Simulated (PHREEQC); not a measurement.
Model water analysis in mmol/kgw, 25 °C, pH 8.05:

```json
[
 {"constituent": "Na", "mmol/kgw": "68.7"},
 {"constituent": "K", "mmol/kgw": "7.77"},
 {"constituent": "Ca", "mmol/kgw": "4.62"},
 {"constituent": "Mg", "mmol/kgw": "0.273"},
 {"constituent": "Cl", "mmol/kgw": "82"},
 {"constituent": "S(6)", "mmol/kgw": "0.517"},
 {"constituent": "Alkalinity (meq/kgw)", "mmol/kgw": "0.0436"},
 {"constituent": "Ba", "mmol/kgw": "0.02"}
]
```

Cl is adjusted to close the charge balance.
Valence states are taken as typed.

Model: Pitzer model, pitzer.dat, run in PHREEQC.

Precipitation was switched off in this run.

**Question.** Estimate the specific conductance.

**Answer.** specific conductance 9270 µS/cm.

**Question.** In which forms is C present?

**Answer.** HCO3- 97 %, CO2 1.6 %, CO3-2 1.3 % of the C.

Saturation is exceeded, for instance for Barite; the values hold only as long as no solid forms. Complexes and solids missing from the database can't appear.
